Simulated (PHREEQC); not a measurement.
Part of a PHREEQC output (ion-association model, phreeqc.dat) (species under 1e-09 mol/kgw left out):

```
Initial solution 1.

-----------------------------Solution composition------------------------------

	Elements           Molality       Moles

	B                 1.500e-04   1.500e-04
	N(-3)             1.800e-01   1.800e-01

----------------------------Description of solution----------------------------

                                       pH  =  11.228      Charge balance
                                       pe  =   4.000
    Specific Conductance (µS/cm,  25°C)  = 482
                        Density (g/cm³)  =   0.99580
                               Volume (L)  =   1.00734
                        Activity of water  =   0.997
                 Ionic strength (mol/kgw)  =   1.942e-03
                       Mass of water (kg)  =   1.000e+00
                 Total alkalinity (eq/kg)  =   1.800e-01
                       Temperature (°C)  =  25.00
                  Electrical balance (eq)  =   2.432e-12
 Percent error, 100*(Cat-|An|)/(Cat+|An|)  =   0.00
                               Iterations  =   9
                                  Total H  = 1.115565e+02
                                  Total O  = 5.550846e+01

----------------------------Distribution of species----------------------------

                                               Log       Log       Log    mole V
   Species          Molality    Activity  Molality  Activity     Gamma  cm³/mol

   OH-             1.794e-03   1.707e-03    -2.746    -2.768    -0.021     -4.09
   H2O             5.551e+01   9.969e-01     1.744    -0.001     0.000     18.07
B             1.500e-04
   H2BO3-          1.485e-04   1.415e-04    -3.828    -3.849    -0.021     (0)
   H3BO3           1.452e-06   1.453e-06    -5.838    -5.838     0.000     39.23
N(-3)         1.800e-01
   NH3             1.781e-01   1.781e-01    -0.749    -0.749     0.000     24.42
   NH4+            1.942e-03   1.847e-03    -2.712    -2.733    -0.022     17.97

------------------------------Saturation indices-------------------------------

  Phase               SI** log IAP   log K(298 K,   1 atm)

  H2(g)           -30.51    -33.61   -3.10  H2
  H2O(g)           -1.50     -0.00    1.50  H2O
  NH3(g)           -2.55     -0.75    1.80  NH3
  O2(g)           -22.28    -25.17   -2.89  O2

**For a gas, SI = log10(fugacity). Fugacity = pressure * phi / 1 atm.
  For ideal gases, phi = 1.
```

Question: What share of the N does its main species hold, and what mean charge does dissolved N carry?

Answer: NH3 holds 99 % of the N; over all its species the charge per N is 0.01.

Precipitation was switched off in this run. Rows of some solids may be left out of the saturation table. The pe isn't typed and stays at its default of 4, so the indices of metals, sulfur and redox gases mean little. The printed conductance leaves out ions that have no diffusion coefficient in the database.
